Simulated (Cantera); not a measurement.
A Cantera script and what it prints.

```python
import numpy as np
import cantera as ct

gas_names = """
    C CCL CCLF3 CCL2 CCL2F2 CCL3 CCL3F CCL4 CF CF2 CF3 CF4 CH CHCL CHCLF2 CHCL2F CHCL3 CHF3 CH2 CH2CLF
    CH2CL2 CH2F2 CH3 CH3CL CH3F CH4 C2 C2CL2 C2CL4 C2CL6 C2F2 C2F4 C2H C2HCL C2HF C2H2,acetylene
    C2H2,vinylidene C2H3,vinyl C2H4 C2H5 C2H6 C3 C3H3,propargyl C3H4,allene C3H4,propyne C3H4,cyclo-
    C3H5,allyl C3H6,propylene C3H6,cyclo- C3H7,n-propyl C3H7,i-propyl C3H8 C4 C4H2 C4H4,1,3-cyclo-
    C4H6,butadiene C4H6,2-butyne C4H6,cyclo- C4H8,1-butene C4H8,cis2-buten C4H8,tr2-butene
    C4H8,isobutene C4H8,cyclo- C4H9,n-butyl C4H9,i-butyl C4H9,s-butyl C4H9,t-butyl C4H10,isobutane
    C4H10,n-butane C5 C5H6,1,3cyclo- C5H8,cyclo- C5H10,1-pentene C5H10,cyclo- C5H11,pentyl
    C5H11,t-pentyl C5H12,n-pentane C5H12,i-pentane CH3C(CH3)2CH3 C6H2 C6H5,phenyl C6H6 C6H10,cyclo-
    C6H12,1-hexene C6H12,cyclo- C6H13,n-hexyl C7H7,benzyl C7H8 C7H14,1-heptene C7H15,n-heptyl
    C7H16,n-heptane C8H8,styrene C8H10,ethylbenz C8H16,1-octene C8H17,n-octyl C8H18,isooctane
    C8H18,n-octane C9H19,n-nonyl C10H8,naphthale C10H21,n-decyl C12H9,o-bipheny C12H10,bipheny CL CLF
    CLF3 CL2 F F2 H HCL HF H2 H2F2 H3F3 H4F4 H5F5 H6F6 H7F7
""".split()
cond_names = """
    C(gr) C6H6(L) C7H8(L) C8H18(L),n-octa
""".split()


def load(file, names, dense=False):
    # The tables refer to 1 bar. Condensed volumes are neglected.
    table = {s.name: s for s in ct.Species.list_from_file(file)}
    out = []
    for n in names:
        d = dict(table[n].input_data)
        d["thermo"] = dict(d["thermo"], **{"reference-pressure": 1e5})
        if dense:
            d["equation-of-state"] = {"model": "constant-volume", "density": "1e6 g/cm^3"}
        out.append(ct.Species.from_dict(d))
    return out


gas = ct.Solution(thermo="ideal-gas", species=load("nasa_gas.yaml", gas_names))
cond = {s.name: ct.Solution(thermo="fixed-stoichiometry", species=[s], name=s.name)
        for s in load("nasa_condensed.yaml", cond_names, dense=True)}
atoms = {
    'CH3F': {'C': 1, 'H': 3, 'F': 1},
    'HCl': {'H': 1, 'CL': 1},
    'H2': {'H': 2},
}
top_T = {'C(gr)': 4500}  # K; cautious upper limits of use, not melting points


def equilibrate(T, P, feed):
    n = {}
    for name, mol in feed.items():
        for a, k in atoms[name].items():
            n[a] = n.get(a, 0.0) + k * mol
    gas.TPX = T, P, n
    mass = sum(n.values()) * gas.mean_molecular_weight
    gas.equilibrate("TP")
    valid = [c for c in cond.values() if c.min_temp <= T <= top_T.get(c.name, c.max_temp)]
    mix = ct.Mixture([(gas, mass / gas.mean_molecular_weight)] + [(c, 0.0) for c in valid])
    mix.T, mix.P = T, P
    mix.equilibrate("TP", solver="vcs", rtol=1e-11, max_steps=5000)
    return mix


results = []
feed = {'CH3F': 1, 'HCl': 1.1, 'H2': 0.1}  # mol
T = 750  # K
P = 1000  # Pa
mix = equilibrate(T, P, feed)
results.append((T, P, feed, dict(zip(mix.species_names, mix.species_moles))))
x = sorted(zip(gas.X, gas.species_names), reverse=True)
print(f"T = {T:g} K  P = {P:g} Pa  gas = {mix.phase_moles(0):.4g} mol")
print("   x: " + "  ".join(f"{s} {v:.3e}" for v, s in x if v > 0.001))
print("   condensed (mol): " + ("  ".join(f"{mix.phase(i).name} {mix.phase_moles(i):.4g}"
      for i in range(1, mix.n_phases) if mix.phase_moles(i) > 1e-12) or "none"))
```

Result:

```
T = 750 K  P = 1000 Pa  gas = 3.188 mol
   x: HCL 3.450e-01  H2 3.377e-01  HF 3.136e-01  CH4 3.643e-03
   condensed (mol): C(gr) 0.9884
```

Cantera equilibrium calculation (NASA polynomials, part measured and part estimated; ideal gas, pure solids and liquids).
